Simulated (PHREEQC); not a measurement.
Solution A (2.2 mol LiCl and 0.033 mol K2SO4 per kg of water) is mixed with solution B (0.0018 mol/kgw NaCl, 0.24 mol/kgw SrCl2 and 1.8e-05 mol/kgw H4SiO4) at 25 °C; shares are by mass of water, 1 kg in all. The system is closed to CO2. Only these solids could form: Arcanite, Celestite, Glaserite, Halite, Mirabilite, Misenite, SiO2(a), Sylvite, Thenardite.

The series has 21 steps of share of solution B, from 0 to 1.

Model: Pitzer model, pitzer.dat, run in PHREEQC.

Question: Which solids form, in which order, and at which step of the series does each first stand?

Answer: Celestite from share of solution B = 0.05 (pH 6.65), last present at share of solution B = 0.95.

Species that the database lacks are ignored. In brines, pH and single-ion activities rest on the MacInnes convention.
